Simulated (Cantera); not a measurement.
Input: 1 mol CH₃SiH₃, 0.015 mol C₂H₄, 23 mol H₂.

Equilibrium computed with Cantera from the NASA thermochemical tables; the gas is ideal and each condensed phase is pure. Candidate condensed phases: C, C₆H₆, C₇H₈, C₈H₁₈, Si, SiC; 87 gas species. The feed counts by its element totals alone. Rates play no part.

Stable condensed phases, one row left out:

```
T in °C \ P in Pa
            100    320   1000   3200  10000  32000 100000
   1500       A      A      A      A      A      A      A
   1400       A      A      A      A      A      A      B
   1300       A      A      A      A      A      A      B
   1200       A      A      A      A      A      A      B
   1100       A      A      A      A      A      B      B
   1000       A      A      A      A      A      B      B
    900       A      A      A      A      B      B      B
    700       A      A      B      B      B      B      B
```

A: C + SiC; B: SiC.

Q: Give the row for 800 °C.

A: 100: C + SiC; 320: C + SiC; 1000: C + SiC; 3200: SiC; 10000: SiC; 32000: SiC; 100000: SiC.
